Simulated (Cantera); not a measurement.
Cantera with NASA thermochemical tables; ideal gases at 1 bar, condensed phases pure. Values are per mole of reaction as written; species without (g) are pure solids or liquids, kept so even where they would boil at 1 bar. VN, VO: taken at fixed stoichiometry.

VO₂(g) + N(g) → V + NO₂(g)

```tsv
T (K)	ΔH° (kJ)	ΔS° (J/K)	ΔG° (kJ)	log10 K
1148	-203.6	-147.5	-34.2	1.56
1173	?	?	?	?
1198	?	?	?	?
1223	-202.9	-146.9	-23.2	0.99
1248	?	?	?	?
1273	?	?	?	?
```

Q: Complete the blanks.

A: 
- 1173, ΔH° (kJ): -203.3
- 1173, ΔS° (J/K): -147.3
- 1173, ΔG° (kJ): -30.5
- 1173, log10 K: 1.36
- 1198, ΔH° (kJ): -203.1
- 1198, ΔS° (J/K): -147.1
- 1198, ΔG° (kJ): -26.9
- 1198, log10 K: 1.17
- 1248, ΔH° (kJ): -202.6
- 1248, ΔS° (J/K): -146.7
- 1248, ΔG° (kJ): -19.5
- 1248, log10 K: 0.82
- 1273, ΔH° (kJ): -202.4
- 1273, ΔS° (J/K): -146.5
- 1273, ΔG° (kJ): -15.8
- 1273, log10 K: 0.65
